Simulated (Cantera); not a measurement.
What does this Cantera script print?

```python
import numpy as np
import cantera as ct

gas_names = """
    N NO2
""".split()
cond_names = """
    SrO(s) SrO(L) Sr(a) Sr(b) Sr(L)
""".split()


# ... load() reads the species with a 1 bar reference pressure and builds the phases ...
species = {s.name: s for s in load("nasa_gas.yaml", gas_names) + load("nasa_condensed.yaml", cond_names)}
# Each term lists the table entries of one substance; the one whose range holds T is used.
reactions = {
    '2 SrO + N(g) = 2 Sr + NO2(g)':
        [(-2, ['SrO(s)', 'SrO(L)']), (-1, ['N']), (2, ['Sr(a)', 'Sr(b)', 'Sr(L)']), (1, ['NO2'])],
}


def pick(names, T):
    return next(species[n] for n in names if species[n].thermo.min_temp <= T <= species[n].thermo.max_temp)


results = []
for label, terms in reactions.items():
    print(label)
    print("     T/K   dH/kJ  dS/(J/K)   dG/kJ   log10 K")
    for T in [650, 800, 950, 1100, 1250, 1400, 1550, 1700]:
        used = [(nu, pick(names, T)) for nu, names in terms]
        dH = sum(nu * s.thermo.h(T) for nu, s in used) / 1e6
        dS = sum(nu * s.thermo.s(T) for nu, s in used) / 1e3
        dG = dH - T * dS / 1e3
        logK = -dG * 1e6 / (ct.gas_constant * T * np.log(10))
        results.append((label, T, dH, dS, dG, logK, [s.name for _, s in used]))
        print(f"{T:8g} {dH:8.1f} {dS:8.1f} {dG:8.1f} {logK:8.2f}")
```

It prints:

```
2 SrO + N(g) = 2 Sr + NO2(g)
     T/K   dH/kJ  dS/(J/K)   dG/kJ   log10 K
     650    738.3     69.5    693.1   -55.70
     800    735.5     65.7    683.0   -44.59
     950    734.4     64.5    673.1   -37.01
    1100    748.3     77.8    662.7   -31.47
    1250    747.2     76.9    651.1   -27.21
    1400    745.9     75.9    639.7   -23.87
    1550    744.4     74.9    628.4   -21.17
    1700    742.7     73.8    617.2   -18.96
```

Source: NASA polynomial tables (part measured, part estimated), evaluated in Cantera. Condensed species are held in their standard states even where they would react or evaporate.
